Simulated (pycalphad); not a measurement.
An equivalent pycalphad script:

```python
from pycalphad import Database, equilibrium, calculate, variables as v
import numpy as np
db = Database('COST507.tdb')
comps = ['B', 'N', 'VA']
phases = ['BETA_RHOMBO_B', 'BN_HP4', 'GAS', 'LIQUID']
eq = equilibrium(db, comps, phases, {v.X('N'): 0.349, v.T: np.arange(3700, 499, -75), v.P: 101325, v.N: 1}, output=['HM', 'SM'])
```

All values are pycalphad results on the COST 507 light-alloy database (1999) (1 atm), not direct measurements. These are 1990s assessments: newer ones move some temperatures and phases. Amounts are mole fractions of atoms. Diffusion is slow at the low end, where real alloys seldom reach equilibrium.

Results at three of the temperatures:

```
T = 3250.00 K, P = 101325 Pa, N = 1 mol of atoms
G = -228537 J/mol, H = 104234 J/mol, S = 102.39 J/(mol K)  (SER reference)
chemical potentials (J/mol): B -143301, N -387530
phase             fraction       x(B)       x(N)
LIQUID              0.6487     0.9999   0.000144
GAS                 0.3513     0.0069     0.9931
```

```
T = 3025.00 K, P = 101325 Pa, N = 1 mol of atoms
G = -205753 J/mol, H = 97261 J/mol, S = 100.17 J/(mol K)  (SER reference)
chemical potentials (J/mol): B -124569, N -357188
phase             fraction       x(B)       x(N)
LIQUID              0.6505     0.9999   0.000123
GAS                 0.3495     0.0017     0.9983
```

```
T = 1600.00 K, P = 101325 Pa, N = 1 mol of atoms
G = -120791 J/mol, H = -60384 J/mol, S = 37.75 J/(mol K)  (SER reference)
chemical potentials (J/mol): B -36075, N -278816
phase             fraction       x(B)       x(N)
BN_HP4              0.6980     0.5000     0.5000
BETA_RHOMBO_B       0.3020     1.0000       none
```

Changes of the phase set, refined by bisection:

```
T (°C)     phases above      phases below
------  ---------------  ----------------
2396.7     gas + liquid   BN_HP4 + liquid
2074.8  BN_HP4 + liquid  β-boron + BN_HP4
```

Database names, with the compositions (at.%) that they take in these runs: BN_HP4: B 50 N 50. BETA_RHOMBO_B is β-boron. An entry "none" or "no" means that the model of the phase leaves that element out.
